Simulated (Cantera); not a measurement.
What does this Cantera script print?

```python
import numpy as np
import cantera as ct

gas_names = [...]  # 87 gases of nasa_gas.yaml made of C, H, Si
cond_names = """
    C(gr) C6H6(L) C7H8(L) C8H18(L),n-octa Si(cr) Si(L) SiC(b)
""".split()


# ... load() reads the species with a 1 bar reference pressure and builds the phases ...
atoms = {
    'CH3SiH3': {'C': 1, 'H': 6, 'Si': 1},
    'CH4': {'C': 1, 'H': 4},
    'H2': {'H': 2},
}
top_T = {'C(gr)': 4500, 'SiC(b)': 3050}  # K; cautious upper limits of use, not melting points


# ... equilibrate(T, P, feed) seeds the gas with the atoms and calls Mixture.equilibrate('TP', solver="vcs", rtol=1e-11, max_steps=5000) ...
results = []
P = 2900  # Pa
for T in [1850, 1900, 1950, 2000, 2050, 2100, 2150, 2200, 2250]:
    for m in [0.02, 0.025, 0.032, 0.041, 0.052, 0.067, 0.085, 0.11, 0.14, 0.18]:
        feed = {'CH3SiH3': 1, 'CH4': m, 'H2': 9.9}  # mol
        mix = equilibrate(T, P, feed)
        results.append((T, P, feed, dict(zip(mix.species_names, mix.species_moles))))

for T, P, feed, n in results:
    print(f"{T:7g} {feed['CH4']:10.4g}  " + (" + ".join(c for c in cond_names if n.get(c, 0) > 1e-12) or "gas only"))
```

Result:

```
   1850       0.02  C(gr) + SiC(b)
   1850      0.025  C(gr) + SiC(b)
   1850      0.032  C(gr) + SiC(b)
   1850      0.041  C(gr) + SiC(b)
   1850      0.052  C(gr) + SiC(b)
   1850      0.067  C(gr) + SiC(b)
   1850      0.085  C(gr) + SiC(b)
   1850       0.11  C(gr) + SiC(b)
   1850       0.14  C(gr) + SiC(b)
   1850       0.18  C(gr) + SiC(b)
   1900       0.02  C(gr) + SiC(b)
   1900      0.025  C(gr) + SiC(b)
   1900      0.032  C(gr) + SiC(b)
   1900      0.041  C(gr) + SiC(b)
   1900      0.052  C(gr) + SiC(b)
   1900      0.067  C(gr) + SiC(b)
   1900      0.085  C(gr) + SiC(b)
   1900       0.11  C(gr) + SiC(b)
   1900       0.14  C(gr) + SiC(b)
   1900       0.18  C(gr) + SiC(b)
   1950       0.02  C(gr) + SiC(b)
   1950      0.025  C(gr) + SiC(b)
   1950      0.032  C(gr) + SiC(b)
   1950      0.041  C(gr) + SiC(b)
   1950      0.052  C(gr) + SiC(b)
   1950      0.067  C(gr) + SiC(b)
   1950      0.085  C(gr) + SiC(b)
   1950       0.11  C(gr) + SiC(b)
   1950       0.14  C(gr) + SiC(b)
   1950       0.18  C(gr) + SiC(b)
   2000       0.02  C(gr) + SiC(b)
   2000      0.025  C(gr) + SiC(b)
   2000      0.032  C(gr) + SiC(b)
   2000      0.041  C(gr) + SiC(b)
   2000      0.052  C(gr) + SiC(b)
   2000      0.067  C(gr) + SiC(b)
   2000      0.085  C(gr) + SiC(b)
   2000       0.11  C(gr) + SiC(b)
   2000       0.14  C(gr) + SiC(b)
   2000       0.18  C(gr) + SiC(b)
   2050       0.02  SiC(b)
   2050      0.025  C(gr) + SiC(b)
   2050      0.032  C(gr) + SiC(b)
   2050      0.041  C(gr) + SiC(b)
   2050      0.052  C(gr) + SiC(b)
   2050      0.067  C(gr) + SiC(b)
   2050      0.085  C(gr) + SiC(b)
   2050       0.11  C(gr) + SiC(b)
   2050       0.14  C(gr) + SiC(b)
   2050       0.18  C(gr) + SiC(b)
   2100       0.02  SiC(b)
   2100      0.025  SiC(b)
   2100      0.032  SiC(b)
   2100      0.041  C(gr) + SiC(b)
   2100      0.052  C(gr) + SiC(b)
   2100      0.067  C(gr) + SiC(b)
   2100      0.085  C(gr) + SiC(b)
   2100       0.11  C(gr) + SiC(b)
   2100       0.14  C(gr) + SiC(b)
   2100       0.18  C(gr) + SiC(b)
   2150       0.02  SiC(b)
   2150      0.025  SiC(b)
   2150      0.032  SiC(b)
   2150      0.041  C(gr) + SiC(b)
   2150      0.052  C(gr) + SiC(b)
   2150      0.067  C(gr) + SiC(b)
   2150      0.085  C(gr) + SiC(b)
   2150       0.11  C(gr) + SiC(b)
   2150       0.14  C(gr) + SiC(b)
   2150       0.18  C(gr) + SiC(b)
   2200       0.02  SiC(b)
   2200      0.025  SiC(b)
   2200      0.032  SiC(b)
   2200      0.041  SiC(b)
   2200      0.052  C(gr) + SiC(b)
   2200      0.067  C(gr) + SiC(b)
   2200      0.085  C(gr) + SiC(b)
   2200       0.11  C(gr) + SiC(b)
   2200       0.14  C(gr) + SiC(b)
   2200       0.18  C(gr) + SiC(b)
   2250       0.02  SiC(b)
   2250      0.025  SiC(b)
   2250      0.032  SiC(b)
   2250      0.041  SiC(b)
   2250      0.052  C(gr) + SiC(b)
   2250      0.067  C(gr) + SiC(b)
   2250      0.085  C(gr) + SiC(b)
   2250       0.11  C(gr) + SiC(b)
   2250       0.14  C(gr) + SiC(b)
   2250       0.18  C(gr) + SiC(b)
```

These are equilibrium values from Cantera (NASA tables, ideal gas, pure condensed phases), not measurements of a reactor. The feed counts by its element totals alone.
